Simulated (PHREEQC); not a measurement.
A solution holds 33 mmol/kgw KOH, 0.37 mmol/kgw H4SiO4 and 2.8 mmol/kgw KH2PO4, at 26 °C. Closed to the air; pH follows from the charge balance.

Computed with PHREEQC (ion-association model, phreeqc.dat).

Q: Give the saturation index SI = log(IAP/K) of Quartz (SiO2), Chalcedony (SiO2), SiO2(a) (SiO2), before anything precipitates. Which could form?

A: Quartz -2.15; Chalcedony -2.58; SiO2(a) -3.41. All of them are undersaturated. (pH 12.32.)

A positive SI says that a solid can form, not how fast.
